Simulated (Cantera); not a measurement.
Standard-state values (1 bar) from the NASA 1993 polynomials, evaluated with Cantera. Values are per mole of reaction as written; species without (g) are pure solids or liquids, kept so even where they would boil at 1 bar. TiC: taken at fixed stoichiometry.

Problem. Between 575 and 1175 K, where is each reaction favourable under standard conditions?
- 4 Cl2(g) + TiC ⇌ CCl4(g) + TiCl4(g)
- CCl4(g) + TiCl2 ⇌ 6 Cl(g) + TiC
- 2 TiCl2 + CCl4(g) ⇌ C + 2 TiCl4(g)

Solution. 
- 4 Cl2(g) + TiC ⇌ CCl4(g) + TiCl4(g): ΔG° is -531 kJ at 575 K and -387 kJ at 1175 K; it stays negative (K > 1). ΔH° is -666 kJ and ΔS° -237 J/K at 1175 K.
- CCl4(g) + TiCl2 ⇌ 6 Cl(g) + TiC: ΔG° is 799 kJ at 575 K and 424 kJ at 1175 K; it stays positive (K < 1). ΔH° is 1156 kJ and ΔS° 624 J/K at 1175 K.
- 2 TiCl2 + CCl4(g) ⇌ C + 2 TiCl4(g): ΔG° is -530 kJ at 575 K and -650 kJ at 1175 K; it stays negative (K > 1). ΔH° is -430 kJ and ΔS° 187 J/K at 1175 K.
